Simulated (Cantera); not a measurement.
A Cantera script and what it prints.

```python
import numpy as np
import cantera as ct

gas_names = """
    C CH CH2 CH3 CH4 CN C2 C2H C2H2,acetylene C2H2,vinylidene C2H3,vinyl CH3CN C2H4 C2H5 C2H6 CCN CNC
    C2N2 C3 C3H3,propargyl C3H4,allene C3H4,propyne C3H4,cyclo- C3H5,allyl C3H6,propylene C3H6,cyclo-
    C3H7,n-propyl C3H7,i-propyl C3H8 C4 C4H2 C4H4,1,3-cyclo- C4H6,butadiene C4H6,2-butyne C4H6,cyclo-
    C4H8,1-butene C4H8,cis2-buten C4H8,tr2-butene C4H8,isobutene C4H8,cyclo- C4H9,n-butyl C4H9,i-butyl
    C4H9,s-butyl C4H9,t-butyl C4H10,isobutane C4H10,n-butane C4N2 C5 C5H6,1,3cyclo- C5H8,cyclo-
    C5H10,1-pentene C5H10,cyclo- C5H11,pentyl C5H11,t-pentyl C5H12,n-pentane C5H12,i-pentane
    CH3C(CH3)2CH3 C6H2 C6H5,phenyl C6H6 C6H10,cyclo- C6H12,1-hexene C6H12,cyclo- C6H13,n-hexyl
    C7H7,benzyl C7H8 C7H14,1-heptene C7H15,n-heptyl C7H16,n-heptane C8H8,styrene C8H10,ethylbenz
    C8H16,1-octene C8H17,n-octyl C8H18,isooctane C8H18,n-octane C9H19,n-nonyl C10H8,naphthale
    C10H21,n-decyl C12H9,o-bipheny C12H10,bipheny H HCN HCCN HNC H2 N NH NH2 NH3 N2 N2H2 N2H4 Ti
""".split()
cond_names = """
    C(gr) C6H6(L) C7H8(L) C8H18(L),n-octa Ti(a) Ti(b) Ti(L) TiC(s) TiC(L) TiN(s) TiN(L)
""".split()


def load(file, names, dense=False):
    # The tables refer to 1 bar. Condensed volumes are neglected.
    table = {s.name: s for s in ct.Species.list_from_file(file)}
    out = []
    for n in names:
        d = dict(table[n].input_data)
        d["thermo"] = dict(d["thermo"], **{"reference-pressure": 1e5})
        if dense:
            d["equation-of-state"] = {"model": "constant-volume", "density": "1e6 g/cm^3"}
        out.append(ct.Species.from_dict(d))
    return out


gas = ct.Solution(thermo="ideal-gas", species=load("nasa_gas.yaml", gas_names))
cond = {s.name: ct.Solution(thermo="fixed-stoichiometry", species=[s], name=s.name)
        for s in load("nasa_condensed.yaml", cond_names, dense=True)}
atoms = {
    'Ti': {'Ti': 1},
    'C3H8': {'C': 3, 'H': 8},
    'N2': {'N': 2},
}
top_T = {'C(gr)': 4500}  # K; cautious upper limits of use, not melting points


def equilibrate(T, P, feed):
    n = {}
    for name, mol in feed.items():
        for a, k in atoms[name].items():
            n[a] = n.get(a, 0.0) + k * mol
    gas.TPX = T, P, n
    mass = sum(n.values()) * gas.mean_molecular_weight
    gas.equilibrate("TP")
    valid = [c for c in cond.values() if c.min_temp <= T <= top_T.get(c.name, c.max_temp)]
    mix = ct.Mixture([(gas, mass / gas.mean_molecular_weight)] + [(c, 0.0) for c in valid])
    mix.T, mix.P = T, P
    mix.equilibrate("TP", solver="vcs", rtol=1e-11, max_steps=5000)
    return mix


results = []
feed = {'Ti': 1, 'C3H8': 0.16, 'N2': 75}  # mol
P = 25  # Pa
for T in [1000, 1150, 1300, 1450, 1600, 1750, 1900, 2050, 2200]:
    mix = equilibrate(T, P, feed)
    results.append((T, P, feed, dict(zip(mix.species_names, mix.species_moles))))

top = {s: max(r[3][s] / sum(r[3][g] for g in gas_names) for r in results) for s in gas_names}
cols = sorted((s for s in top if top[s] > 1e-05), key=lambda s: -top[s])[:6]
seen = [c for c in cond_names if any(r[3].get(c, 0) > 1e-12 for r in results)]
print("log10 of partial pressures in bar; condensed amounts in mol")
print(f"{'T/K':>10s}" + "".join(f"{s[:9]:>10s}" for s in cols + seen))
for T, P, feed, n in results:
    ng = sum(n[g] for g in gas_names)
    print(f"{T:10.4g}" + "".join(f"{np.log10(max(n[s] / ng * P / 1e5, 1e-99)):10.3f}" for s in cols)
          + "".join(f"{n.get(c, 0):10.4g}" for c in seen))
```

Output:

```
log10 of partial pressures in bar; condensed amounts in mol
       T/K        N2         H        H2        Ti       HCN     C(gr)    TiC(s)    TiN(s)
      1000    -3.606   -11.480    -5.672   -27.926    -9.924      0.48         0         1
      1150    -3.606    -9.963    -5.672   -22.457    -9.018    0.4797         0         1
      1300    -3.606    -8.792    -5.672   -18.262    -8.323    0.4786         0         1
      1450    -3.606    -7.862    -5.675   -14.944    -8.352         0    0.4786    0.5214
      1600    -3.606    -7.106    -5.682   -12.257    -8.409         0    0.4788    0.5212
      1750    -3.606    -6.488    -5.708   -10.038    -8.464         0    0.4789     0.521
      1900    -3.607    -5.997    -5.792    -8.175    -8.539         0    0.4791    0.5189
      2050    -3.608    -5.648    -6.007    -6.590    -8.674         0    0.4793    0.4427
      2200    -3.612    -5.465    -6.431    -5.769    -8.365         0    0.4781         0
```

Method: chemical equilibrium by Gibbs-energy minimisation in Cantera with the NASA 1993 tables (ideal gas, pure condensed phases). Mutual solubility and eutectic melting of coexisting phases are not modelled. TiN, TiC: taken at fixed stoichiometry. Condensed phases not in the tables: solid solutions among these carbides, nitrides and lower oxides.
